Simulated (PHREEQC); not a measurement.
Dissolve 87 mmol/kgw MnSO4, 0.38 mmol/kgw NaCl and 18 mmol/kgw LiI at 69 °C. Closed to the air; pH follows from the charge balance.

Model: ion-association model, wateq4f.dat, run in PHREEQC.

The pH comes out as 5.87 and the ionic strength is 0.175 mol/kgw.

```csv
species,molality,activity,log γ
MnSO4,0.0474,0.0494,0.017
Mn+2,0.0396,0.0124,-0.505
SO4-2,0.0387,0.0108,-0.554
I-,0.0180,0.0132,-0.135
Li+,0.0172,0.0128,-0.126
LiSO4-,0.000830,0.000606,-0.137
Cl-,0.000362,0.000255,-0.153
Na+,0.000356,0.000260,-0.136
NaSO4-,2.44e-5,1.80e-5,-0.132
MnCl+,1.76e-5,1.28e-5,-0.137
MnOH+,7.40e-6,5.40e-6,-0.137
```

Precipitation was switched off in this run. Constants without temperature data keep their 25 °C values here.
